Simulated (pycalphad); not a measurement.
Source of the numbers: pycalphad with the COST 507 light-alloy database (1999); pressure 1 atm. The data set is of 1999 and partly superseded. Phase fractions are per mole of atoms.

**Question.** Give the equilibrium state of Si-81Mn (at.%) at 1150 K.

**Answer.** 
```
T = 1150.00 K, P = 101325 Pa, N = 1 mol of atoms
G = -72162 J/mol, H = 15235 J/mol, S = 76.00 J/(mol K)  (SER reference)
chemical potentials (J/mol): Si -115186, Mn -62069
phase             fraction      x(Si)      x(Mn)
MN9SI2              0.8000     0.1750     0.8250
MN3SI               0.2000     0.2500     0.7500
```

Database names, with the compositions (at.%) that they take in these runs: MN9SI2: Mn 82 Si 18; MN3SI: Mn 75 Si 25.
